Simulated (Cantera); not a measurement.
Thermodynamics of titanium nitride, carbide and oxide coatings, feed Ti(OiPr)4 + H2 + N2

Feed: 1 mol Ti(OiPr)4, 2.7 mol H2, 4.6 mol N2, equilibrated at 1000 K and 0.170 bar.

Method: chemical equilibrium by Gibbs-energy minimisation in Cantera with the NASA 1993 tables (ideal gas, pure condensed phases). Candidate condensed phases: C, C6H6, C7H8, C8H18, H2O, Ti, TiC, TiN, TiO, TiO2, Ti2O3, Ti3O5, Ti4O7; 139 gas species. The feed counts by its element totals alone. Equilibrium is a limit: real reactors are often held back by kinetics, nucleation or transport.

```yaml
x(H2): 0.706
x(N2): 0.200
x(CO): 0.0818
x(CH4): 0.00808
x(H2O): 0.00388
x(CO2): 0.000645
x(NH3): 2.62e-5
x(HCN): 1.95e-6
n(C(graphite)): 9.92 mol
n(TiO2(rutile)): 1.00 mol
gas_amount: 23.01 mol
log10 activity of Ti4O7(s) (absent): -1.87
log10 activity of Ti3O5(s) (absent): -2.13
log10 activity of Ti2O3(s) (absent): -2.49
```
